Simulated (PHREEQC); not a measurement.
PHREEQC input (ion-association model, wateq4f.dat):

```
SOLUTION 1
  temp 25
  units mol/kgw
  pH 7 charge
  S(6) 0.0003
  Ag 0.0006
  N(5) 0.05702
  K 0.056
  Cu(2) 0.00051
END
```

Output (species under 1e-08 mol/kgw left out):

```
Initial solution 1.

-----------------------------Solution composition------------------------------

	Elements           Molality       Moles

	Ag                6.000e-04   6.000e-04
	Cu(2)             5.100e-04   5.100e-04
	K                 5.600e-02   5.600e-02
	N(5)              5.702e-02   5.702e-02
	S(6)              3.000e-04   3.000e-04

----------------------------Description of solution----------------------------

                                       pH  =   5.539      Charge balance
                                       pe  =   4.000
                        Activity of water  =   0.998
                 Ionic strength (mol/kgw)  =   5.831e-02
                       Mass of water (kg)  =   1.000e+00
                 Total alkalinity (eq/kg)  =   1.119e-12
                       Temperature (°C)  =  25.00
                  Electrical balance (eq)  =   1.462e-12
 Percent error, 100*(Cat-|An|)/(Cat+|An|)  =   0.00
                               Iterations  =   9
                                  Total H  = 1.110124e+02
                                  Total O  = 5.567848e+01

----------------------------Distribution of species----------------------------

                                               Log       Log       Log    mole V
   Species          Molality    Activity  Molality  Activity     Gamma  cm³/mol

   H+              3.409e-06   2.889e-06    -5.467    -5.539    -0.072      0.00
   H2O             5.551e+01   9.981e-01     1.744    -0.001     0.000     18.07
Ag            6.000e-04
   Ag+             5.878e-04   4.775e-04    -3.231    -3.321    -0.090     (0)
   AgNO3           1.095e-05   1.110e-05    -4.960    -4.955     0.006     (0)
   AgSO4-          1.269e-06   1.031e-06    -5.896    -5.987    -0.090     (0)
Cu(2)         5.100e-04
   Cu+2            5.019e-04   2.327e-04    -3.299    -3.633    -0.334     (0)
   CuSO4           5.193e-06   5.263e-06    -5.285    -5.279     0.006     (0)
   CuOH+           9.973e-07   8.041e-07    -6.001    -6.095    -0.093     (0)
   Cu2(OH)2+2      6.499e-07   2.829e-07    -6.187    -6.548    -0.361     (0)
   Cu(OH)2         5.727e-07   5.804e-07    -6.242    -6.236     0.006     (0)
K             5.600e-02
   K+              5.596e-02   4.491e-02    -1.252    -1.348    -0.096     (0)
   KSO4-           4.263e-05   3.495e-05    -4.370    -4.457    -0.086     (0)
N(5)          5.702e-02
   NO3-            5.701e-02   4.534e-02    -1.244    -1.344    -0.099     (0)
   AgNO3           1.095e-05   1.110e-05    -4.960    -4.955     0.006     (0)
S(6)          3.000e-04
   SO4-2           2.509e-04   1.108e-04    -3.601    -3.956    -0.355     (0)
   KSO4-           4.263e-05   3.495e-05    -4.370    -4.457    -0.086     (0)
   CuSO4           5.193e-06   5.263e-06    -5.285    -5.279     0.006     (0)
   AgSO4-          1.269e-06   1.031e-06    -5.896    -5.987    -0.090     (0)
   HSO4-           3.834e-08   3.111e-08    -7.416    -7.507    -0.091     (0)

------------------------------Saturation indices-------------------------------

  Phase               SI** log IAP   log K(298 K,   1 atm)

  Ag2O             -8.14      4.44   12.58  Ag2O
  AgMetal           6.19     -7.32  -13.51  Ag
  Antlerite        -0.99      7.30    8.29  Cu3(OH)4SO4
  Brochantite      -0.60     14.74   15.34  Cu4(OH)6SO4
  Chalcanthite     -4.95     -7.59   -2.64  CuSO4:5H2O
  Cu(OH)2          -1.20      7.44    8.64  Cu(OH)2
  Cu2(OH)3NO3      -1.23      8.01    9.24  Cu2(OH)3NO3
  CuOCuSO4        -11.67     -0.14   11.53  CuO:CuSO4
  CuSO4           -10.60     -7.59    3.01  CuSO4
  H2(g)           -19.08    -22.23   -3.15  H2
  H2O(g)           -1.51     -0.00    1.51  H2O
  Langite          -2.05     14.74   16.79  Cu4(OH)6SO4:H2O
  O2(g)           -45.03    -47.92   -2.89  O2
  Tenorite         -0.18      7.44    7.62  CuO

**For a gas, SI = log10(fugacity). Fugacity = pressure * phi / 1 atm.
  For ideal gases, phi = 1.
```

This is a speciation only: nothing precipitates in the calculation. Rows of some solids may be left out of the saturation table. The pe isn't typed and stays at its default of 4, so the indices of metals, sulfur and redox gases mean little.
